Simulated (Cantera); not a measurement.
Cantera with NASA thermochemical tables; ideal gases at 1 bar, condensed phases pure. Values are per mole of reaction as written; species without (g) are pure solids or liquids, kept so even where they would boil at 1 bar.

Al2O3 + 4 Al(g) = 3 Al2O(g), with ΔH° = -78.7 kJ and ΔS° = 47.8 J/K at 300 K.

**Question.** How far is the shortcut ΔG° ≈ ΔH°(300 K) − T·ΔS°(300 K) from the full temperature-dependent value at 898, 998, 1098, 1198, 1298, 1398, 1498 K?

**Answer.** 
```
T (K)  shortcut (kJ)  full (kJ)  difference (kJ)  difference in log10 K
-----  -------------  ---------  ---------------  ---------------------
898           -121.6     -115.2             -6.4                   0.37
998           -126.3     -117.8             -8.6                   0.45
1098          -131.1     -120.1            -11.0                   0.52
1198          -135.9     -122.2            -13.7                   0.60
1298          -140.7     -124.0            -16.6                   0.67
1398          -145.4     -125.7            -19.8                   0.74
1498          -150.2     -127.1            -23.2                   0.81
```
The shortcut ignores the heat-capacity change of the reaction.
